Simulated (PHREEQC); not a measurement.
30 mol of Barite (BaSO4) is brought to equilibrium with 1 kg of water holding 0.66 mol/kgw KCl, at 25 °C and several pressures. The system is closed to CO2. The run lets Barite precipitate or redissolve, and no other solid.

Base run: PHREEQC, Pitzer model, pitzer.dat. Each further column changes one thing. The table gives dissolved Ba (mol/kgw).

```
P (atm)      base  temperature from 25 to 20 °C  temperature from 25 to 35 °C
-------  --------  ----------------------------  ----------------------------
1         9.14e-5                       8.61e-5                      0.000103
50        9.50e-5                       8.96e-5                      0.000106
200      0.000106                       1.00e-4                      0.000118
300      0.000112                      0.000107                      0.000125
400      0.000119                      0.000113                      0.000132
500      0.000125                      0.000118                      0.000140
800      0.000142                      0.000133                      0.000160
1000     0.000151                      0.000141                      0.000173
```
